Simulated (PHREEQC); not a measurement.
Synthetic water in mg/kgw, 25 °C, pH 2.03, pe 12.5:

```csv
constituent,mg/kgw
Na,23.7
K,78.2
Ca,225
Mg,264
Cl,65.6
S(6) as SO4,2590
Fe(3),3.69
Cu(2),7.73
Li,3.14
```

Cl is adjusted to close the charge balance.
Valence states are taken as typed.

The numbers come from PHREEQC with the ion-association model, phreeqc.dat.

**Question.** Give the saturation index SI = log(IAP/K) of Hematite (Fe2O3), Jarosite-K (KFe3(SO4)2(OH)6), Fe(OH)3(a) (Fe(OH)3), Gypsum (CaSO4:2H2O), Goethite (FeOOH), before anything precipitates. Which could form?

**Answer.** Hematite +3.81; Jarosite-K -4.43; Fe(OH)3(a) -4.99; Gypsum -0.42; Goethite +0.90. Supersaturated: Hematite, Goethite. (pH 2.03.)
